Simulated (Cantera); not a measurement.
What does this Cantera script print?

```python
import numpy as np
import cantera as ct

gas_names = """
    C CN CO CO2 C2 CCN CNC C2N2 C2O C3 C3O2 C4 C4N2 C5 N NCO NO NO2 NO3 N2 N2O O O2 O3 Si SiC SiC2 SiN
    SiO SiO2 Si2 Si2C Si2N Si3
""".split()
cond_names = """
    C(gr) Si(cr) Si(L) SiC(b) SiO2(Lqz) SiO2(hqz) SiO2(L) Si2N2O(s) Si3N4(a)
""".split()


def load(file, names, dense=False):
    # The tables refer to 1 bar. Condensed volumes are neglected.
    table = {s.name: s for s in ct.Species.list_from_file(file)}
    out = []
    for n in names:
        d = dict(table[n].input_data)
        d["thermo"] = dict(d["thermo"], **{"reference-pressure": 1e5})
        if dense:
            d["equation-of-state"] = {"model": "constant-volume", "density": "1e6 g/cm^3"}
        out.append(ct.Species.from_dict(d))
    return out


gas = ct.Solution(thermo="ideal-gas", species=load("nasa_gas.yaml", gas_names))
cond = {s.name: ct.Solution(thermo="fixed-stoichiometry", species=[s], name=s.name)
        for s in load("nasa_condensed.yaml", cond_names, dense=True)}
atoms = {
    'SiC': {'Si': 1, 'C': 1},
    'CO2': {'C': 1, 'O': 2},
    'N2': {'N': 2},
}
top_T = {'C(gr)': 4500, 'SiC(b)': 3050, 'Si2N2O(s)': 2100, 'Si3N4(a)': 2400}  # K; cautious upper limits of use, not melting points


def equilibrate(T, P, feed):
    n = {}
    for name, mol in feed.items():
        for a, k in atoms[name].items():
            n[a] = n.get(a, 0.0) + k * mol
    gas.TPX = T, P, n
    mass = sum(n.values()) * gas.mean_molecular_weight
    gas.equilibrate("TP")
    valid = [c for c in cond.values() if c.min_temp <= T <= top_T.get(c.name, c.max_temp)]
    mix = ct.Mixture([(gas, mass / gas.mean_molecular_weight)] + [(c, 0.0) for c in valid])
    mix.T, mix.P = T, P
    mix.equilibrate("TP", solver="vcs", rtol=1e-11, max_steps=5000)
    return mix


results = []
feed = {'SiC': 1, 'CO2': 0.87, 'N2': 160}  # mol
P = 101325  # Pa
for T in [1023, 1123, 1223, 1323, 1423, 1523, 1623, 1723, 1823, 1923, 2023, 2123, 2223]:
    mix = equilibrate(T, P, feed)
    results.append((T, P, feed, dict(zip(mix.species_names, mix.species_moles))))

top = {s: max(r[3][s] / sum(r[3][g] for g in gas_names) for r in results) for s in gas_names}
cols = sorted((s for s in top if top[s] > 1e-05), key=lambda s: -top[s])[:8]
seen = [c for c in cond_names if any(r[3].get(c, 0) > 1e-12 for r in results)]
print("log10 of partial pressures in bar; condensed amounts in mol")
print(f"{'T/K':>10s}" + "".join(f"{s[:9]:>10s}" for s in cols + seen))
for T, P, feed, n in results:
    ng = sum(n[g] for g in gas_names)
    print(f"{T:10.4g}" + "".join(f"{np.log10(max(n[s] / ng * P / 1e5, 1e-99)):10.3f}" for s in cols)
          + "".join(f"{n.get(c, 0):10.4g}" for c in seen))
```

Output:

```
log10 of partial pressures in bar; condensed amounts in mol
       T/K        N2        CO       SiO        Si       SiN      Si2N      Si2C     C(gr)    SiC(b) SiO2(hqz) Si2N2O(s)
      1023     0.005    -3.211   -13.873   -25.220   -23.815   -34.015   -37.151     1.773         0    0.7619     0.119
      1123     0.004    -2.405   -11.559   -21.707   -20.664   -29.276   -31.799     1.247         0    0.4112    0.2944
      1223     0.002    -2.107    -9.816   -18.586   -17.848   -24.947   -26.960    0.6301         0         0       0.5
      1323     0.002    -2.107    -8.469   -15.818   -15.336   -21.032   -22.614      0.63         0         0       0.5
      1423     0.002    -2.107    -7.315   -13.443   -13.183   -17.676   -18.891      0.63         0         0       0.5
      1523     0.002    -2.107    -6.316   -11.385   -11.317   -14.770   -15.667      0.63         0         0       0.5
      1623     0.002    -2.107    -5.443    -9.585    -9.685   -12.229   -12.850    0.6303         0         0    0.4997
      1723     0.002    -2.108    -4.675    -7.997    -8.246    -9.991   -10.368    0.6316         0         0    0.4983
      1823     0.002    -2.042    -3.858    -6.722    -7.104    -8.276    -8.643         0    0.4273         0    0.2753
      1923     0.002    -2.054    -3.089    -5.622    -6.122    -6.823    -7.331         0     0.463         0    0.2033
      2023     0.001    -2.087    -2.567    -4.705    -5.313    -5.664    -6.226         0    0.5625         0         0
      2123     0.001    -2.085    -2.573    -4.132    -4.835    -5.127    -5.482         0    0.5558         0         0
      2223     0.001    -2.079    -2.593    -3.619    -4.410    -4.656    -4.817         0    0.5346         0         0
```

Equilibrium computed with Cantera from the NASA thermochemical tables; the gas is ideal and each condensed phase is pure. N2 is the only nitrogen source here; it is nearly inert below about 1500 K, so the nitride shown seldom forms there in practice. Mutual solubility and eutectic melting of coexisting phases are not modelled. The tables' values for SiN are old estimates; treat these amounts as uncertain.
